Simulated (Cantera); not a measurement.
Cantera run:

```python
import numpy as np
import cantera as ct

gas_names = """
    C CCL CCL2 CCL3 CCL4 CH CHCL CHCL3 CH2 CH2CL2 CH3 CH3CL CH4 C2 C2CL2 C2CL4 C2CL6 C2H C2HCL
    C2H2,acetylene C2H2,vinylidene C2H3,vinyl C2H4 C2H5 C2H6 C3 C3H3,propargyl C3H4,allene C3H4,propyne
    C3H4,cyclo- C3H5,allyl C3H6,propylene C3H6,cyclo- C3H7,n-propyl C3H7,i-propyl C3H8 C4 C4H2
    C4H4,1,3-cyclo- C4H6,butadiene C4H6,2-butyne C4H6,cyclo- C4H8,1-butene C4H8,cis2-buten
    C4H8,tr2-butene C4H8,isobutene C4H8,cyclo- C4H9,n-butyl C4H9,i-butyl C4H9,s-butyl C4H9,t-butyl
    C4H10,isobutane C4H10,n-butane C5 C5H6,1,3cyclo- C5H8,cyclo- C5H10,1-pentene C5H10,cyclo-
    C5H11,pentyl C5H11,t-pentyl C5H12,n-pentane C5H12,i-pentane CH3C(CH3)2CH3 C6H2 C6H5,phenyl C6H6
    C6H10,cyclo- C6H12,1-hexene C6H12,cyclo- C6H13,n-hexyl C7H7,benzyl C7H8 C7H14,1-heptene
    C7H15,n-heptyl C7H16,n-heptane C8H8,styrene C8H10,ethylbenz C8H16,1-octene C8H17,n-octyl
    C8H18,isooctane C8H18,n-octane C9H19,n-nonyl C10H8,naphthale C10H21,n-decyl C12H9,o-bipheny
    C12H10,bipheny CL CL2 H HCL H2 Si SiC SiC2 SiC4H12 SiCL SiCL2 SiCL3 SiCL4 SiH SiHCL3 SiH2 SiH2CL2
    SiH3 SiH3CL SiH4 Si2 Si2C Si3
""".split()
cond_names = """
    C(gr) C6H6(L) C7H8(L) C8H18(L),n-octa Si(cr) Si(L) SiC(b)
""".split()


def load(file, names, dense=False):
    # The tables refer to 1 bar. Condensed volumes are neglected.
    table = {s.name: s for s in ct.Species.list_from_file(file)}
    out = []
    for n in names:
        d = dict(table[n].input_data)
        d["thermo"] = dict(d["thermo"], **{"reference-pressure": 1e5})
        if dense:
            d["equation-of-state"] = {"model": "constant-volume", "density": "1e6 g/cm^3"}
        out.append(ct.Species.from_dict(d))
    return out


gas = ct.Solution(thermo="ideal-gas", species=load("nasa_gas.yaml", gas_names))
cond = {s.name: ct.Solution(thermo="fixed-stoichiometry", species=[s], name=s.name)
        for s in load("nasa_condensed.yaml", cond_names, dense=True)}
atoms = {
    'SiH2Cl2': {'Si': 1, 'H': 2, 'CL': 2},
    'CH4': {'C': 1, 'H': 4},
    'H2': {'H': 2},
}
top_T = {'C(gr)': 4500, 'SiC(b)': 3050}  # K; cautious upper limits of use, not melting points


def equilibrate(T, P, feed):
    n = {}
    for name, mol in feed.items():
        for a, k in atoms[name].items():
            n[a] = n.get(a, 0.0) + k * mol
    gas.TPX = T, P, n
    mass = sum(n.values()) * gas.mean_molecular_weight
    gas.equilibrate("TP")
    valid = [c for c in cond.values() if c.min_temp <= T <= top_T.get(c.name, c.max_temp)]
    mix = ct.Mixture([(gas, mass / gas.mean_molecular_weight)] + [(c, 0.0) for c in valid])
    mix.T, mix.P = T, P
    mix.equilibrate("TP", solver="gibbs", rtol=1e-10, max_steps=50000)
    return mix


results = []
T = 2323  # K
P = 7000  # Pa
for m in [0.039, 0.062, 0.098, 0.15, 0.24, 0.39, 0.61, 0.97, 1.5, 2.4]:
    feed = {'SiH2Cl2': 1, 'CH4': m, 'H2': 15}  # mol
    mix = equilibrate(T, P, feed)
    results.append((T, P, feed, dict(zip(mix.species_names, mix.species_moles))))

top = {s: max(r[3][s] / sum(r[3][g] for g in gas_names) for r in results) for s in gas_names}
cols = sorted((s for s in top if top[s] > 1e-05), key=lambda s: -top[s])[:7]
seen = [c for c in cond_names if any(r[3].get(c, 0) > 1e-12 for r in results)]
print("log10 of partial pressures in bar; condensed amounts in mol")
print(f"{'n(CH4)':>10s}" + "".join(f"{s[:9]:>10s}" for s in cols + seen))
for T, P, feed, n in results:
    ng = sum(n[g] for g in gas_names)
    print(f"{feed['CH4']:10.4g}" + "".join(f"{np.log10(max(n[s] / ng * P / 1e5, 1e-99)):10.3f}" for s in cols)
          + "".join(f"{n.get(c, 0):10.4g}" for c in seen))
```

Result:

```
log10 of partial pressures in bar; condensed amounts in mol
    n(CH4)        H2       HCL         H        Si     SiCL2 C2H2,acet        CL     C(gr)     Si(L)    SiC(b)
     0.039    -1.229    -2.249    -2.578    -2.943    -3.035    -5.175    -3.742         0    0.3159  0.008218
     0.062    -1.229    -2.250    -2.577    -2.943    -3.037    -5.175    -3.742         0    0.2923   0.03113
     0.098    -1.229    -2.252    -2.577    -2.943    -3.040    -5.174    -3.744         0    0.2555     0.067
      0.15    -1.229    -2.254    -2.577    -2.943    -3.045    -5.174    -3.746         0    0.2022    0.1188
      0.24    -1.228    -2.257    -2.577    -2.943    -3.052    -5.174    -3.750         0    0.1099    0.2085
      0.39    -1.227    -2.256    -2.576    -2.977    -3.084    -5.105    -3.749         0         0    0.3592
      0.61    -1.224    -2.225    -2.575    -3.188    -3.236    -4.679    -3.719         0         0    0.5796
      0.97    -1.223    -2.187    -2.574    -3.674    -3.647    -3.707    -3.682         0         0     0.843
       1.5    -1.221    -2.204    -2.573    -3.758    -3.767    -3.536    -3.700     0.442         0     0.866
       2.4    -1.217    -2.239    -2.572    -3.758    -3.842    -3.532    -3.737     1.326         0    0.8635
```

Cantera equilibrium calculation (NASA polynomials, part measured and part estimated; ideal gas, pure solids and liquids). Mutual solubility and eutectic melting of coexisting phases are not modelled. The tables' values for SiCl, SiCl3 are old estimates; treat these amounts as uncertain. Gases not in the tables: Si2H6 and higher silanes.
